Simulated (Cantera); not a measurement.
Input (Python, Cantera) and output of one run.

```python
import numpy as np
import cantera as ct

gas_names = """
    O2 S2
""".split()
cond_names = """
    Fe(c) FeO(s) FeS(c) Fe2O3(s) Fe3O4(s)
""".split()


def load(file, names, dense=False):
    # The tables refer to 1 bar. Condensed volumes are neglected.
    table = {s.name: s for s in ct.Species.list_from_file(file)}
    out = []
    for n in names:
        d = dict(table[n].input_data)
        d["thermo"] = dict(d["thermo"], **{"reference-pressure": 1e5})
        if dense:
            d["equation-of-state"] = {"model": "constant-volume", "density": "1e6 g/cm^3"}
        out.append(ct.Species.from_dict(d))
    return out


species = {s.name: s for s in load("nasa_gas.yaml", gas_names) + load("nasa_condensed.yaml", cond_names)}
T = 1300
g = {n: (s.thermo.h(T) - T * s.thermo.s(T)) / (ct.gas_constant * T * np.log(10)) for n, s in species.items()}
valid = cond_names  # the entries whose range holds T


def stable(la, lb):
    # potentials (over RT ln 10) of the two non-metals from log10 p(O2) and log10 p(S2) in bar
    mu = {}
    mu["O"] = (g["O2"] + la) / 2
    mu["S"] = (g["S2"] + lb) / 2
    cost = {}
    for n in valid:
        c = species[n].composition
        cost[n] = (g[n] - sum(c.get(e, 0) * m for e, m in mu.items())) / c["Fe"]
    return min(cost, key=cost.get)


results = []
for lb in [0, -1.7, -3.3, -5, -6.7, -8.3, -10, -11.7, -13.3, -15]:
    row = [stable(la, lb) for la in [-29, -27.7, -26.5, -25.2, -24, -22.7, -21.4, -20.2, -18.9, -17.7, -16.4, -15.1, -13.9, -12.6, -11.3, -10.1, -8.8, -7.6, -6.3, -5, -3.8, -2.5, -1.3, 0]]
    results.append(row)
    print(f"{lb:6.1f}  " + " ".join(f"{valid.index(n):x}" for n in row))
print("key: " + ", ".join(f"{i:x} {n}" for i, n in enumerate(valid)))
```

Result:

```
   0.0  2 2 2 2 2 2 2 2 2 2 2 2 2 2 2 2 4 4 4 4 3 3 3 3
  -1.7  2 2 2 2 2 2 2 2 2 2 2 2 2 2 2 4 4 4 4 4 3 3 3 3
  -3.3  2 2 2 2 2 2 2 2 2 2 2 2 2 2 1 4 4 4 4 4 3 3 3 3
  -5.0  2 2 2 2 2 2 2 2 2 2 2 2 2 1 1 4 4 4 4 4 3 3 3 3
  -6.7  0 0 0 0 0 0 0 0 0 0 0 0 1 1 1 4 4 4 4 4 3 3 3 3
  -8.3  0 0 0 0 0 0 0 0 0 0 0 0 1 1 1 4 4 4 4 4 3 3 3 3
 -10.0  0 0 0 0 0 0 0 0 0 0 0 0 1 1 1 4 4 4 4 4 3 3 3 3
 -11.7  0 0 0 0 0 0 0 0 0 0 0 0 1 1 1 4 4 4 4 4 3 3 3 3
 -13.3  0 0 0 0 0 0 0 0 0 0 0 0 1 1 1 4 4 4 4 4 3 3 3 3
 -15.0  0 0 0 0 0 0 0 0 0 0 0 0 1 1 1 4 4 4 4 4 3 3 3 3
key: 0 Fe(c), 1 FeO(s), 2 FeS(c), 3 Fe2O3(s), 4 Fe3O4(s)
```

Cantera with NASA thermochemical tables; ideal gases at 1 bar, condensed phases pure. FeO, FeS: taken at fixed stoichiometry. Part of the grid cannot be reached: there another gas would pass 10 bar, or a non-metal would condense.
